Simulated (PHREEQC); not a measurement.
Make-up at 25 °C: 0.23 mol NH4HF2, 5.9e-05 mol H2SiF6, 2.1e-05 mol H3AsO4 and 0.00087 mol HCl per kg of water. It is in equilibrium with CO2 at log p = -3.4 (atm). Otherwise closed; pH follows from the charge balance.

Model: ion-association model, wateq4f.dat, run in PHREEQC.

Precipitation was switched off in this run.

### Question
Order these F species by the share of F that they hold, largest first: H2F2, F-, HF, HF2-.

### Answer
F- (35 %), HF2- (29 %), HF (22 %), H2F2 (13 %)

The pH is 3.19 and the ionic strength 0.231 mol/kgw. wateq4f.dat counts part of the HF as a dimer, H2F2, which phreeqc.dat doesn't know; its constant is uncertain. SiF6-2 is the database's only silicon fluoride.
